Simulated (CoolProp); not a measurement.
Vapour pressure (bar) of CF3OCH3 (HFE-143m): the reference equation beside estimates from Tc = 377.9 K, pc = 36.45 bar, ω = 0.289. Clausius-Clapeyron is anchored at 288.8 K with a constant enthalpy of vaporisation of 18.59 kJ/mol.

Computed with CoolProp (reference Helmholtz-energy equation of state, Akasaka 2012).

```csv
T (K),reference,Lee-Kesler,Clausius-Clapeyron,van der Waals,Redlich-Kwong,Soave-Redlich-Kwong,Peng-Robinson
263.6,1.803,1.807,2.064,7.175,3.092,1.806,1.801
272,2.463,2.476,2.682,8.407,4.013,2.475,2.460
280.4,3.296,3.320,3.431,9.770,5.113,3.320,3.291
288.8,4.327,4.363,4.327,11.27,6.412,4.369,4.322
297.3,5.602,5.650,5.399,12.92,7.945,5.669,5.599
305.7,7.120,7.180,6.638,14.70,9.693,7.220,7.125
314.1,8.928,8.996,8.072,16.63,11.69,9.068,8.946
322.5,11.06,11.13,9.716,18.71,13.95,11.25,11.10
331,13.58,13.66,11.61,20.97,16.52,13.82,13.65
339.4,16.47,16.55,13.72,23.37,19.35,16.77,16.58
347.8,19.80,19.89,16.09,25.92,22.48,20.15,19.95
356.2,23.63,23.72,18.72,28.64,25.94,24.01,23.82
```

Absolute difference from the reference over all 12 rows, mean and median: Lee-Kesler 0.6 and 0.6 %, Clausius-Clapeyron 10.9 and 10.9 %, van der Waals 119.8 and 96.4 %, Redlich-Kwong 36.3 and 33.5 %, Soave-Redlich-Kwong 1.3 and 1.5 %, Peng-Robinson 0.3 and 0.2 %.
